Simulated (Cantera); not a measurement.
Reactions in the system Cl-O-Ti

Standard-state values (1 bar) from the NASA 1993 polynomials, evaluated with Cantera. Values are per mole of reaction as written; species without (g) are pure solids or liquids, kept so even where they would boil at 1 bar.

9 TiCl4 + 3 TiO2 ⇌ 2 O3(g) + 12 TiCl3

```
T (K)  ΔH° (kJ)  ΔS° (J/K)  ΔG° (kJ)  log10 K
-----  --------  ---------  --------  -------
423      1665.9     -347.6    1812.9  -223.87
448      1660.2     -360.6    1821.8  -212.41
473      1654.6     -372.9    1831.0  -202.19
498      1649.0     -384.5    1840.4  -193.04
523      1643.4     -395.4    1850.2  -184.78
548      1637.9     -405.7    1860.2  -177.31
```

O3(g) + 6 Cl(g) + 3 Ti ⇌ 3 TiOCl2(g)

```csv
T (K),ΔH° (kJ),ΔS° (J/K),ΔG° (kJ),log10 K
423,-2510.1,-369.9,-2353.6,290.63
448,-2510.9,-371.7,-2344.3,273.33
473,-2511.7,-373.4,-2335.0,257.86
498,-2512.5,-375.1,-2325.7,243.93
523,-2513.3,-376.7,-2316.3,231.33
548,-2514.1,-378.3,-2306.8,219.88
```

6 TiCl3 + 4 O3(g) ⇌ 6 TiO2 + 9 Cl2(g)

```csv
T (K),ΔH° (kJ),ΔS° (J/K),ΔG° (kJ),log10 K
423,-1915.8,485.2,-2121.0,261.91
448,-1917.5,481.2,-2133.1,248.70
473,-1919.2,477.5,-2145.1,236.88
498,-1920.9,474.1,-2157.0,226.24
523,-1922.5,470.9,-2168.8,216.60
548,-1924.1,467.9,-2180.5,207.84
```
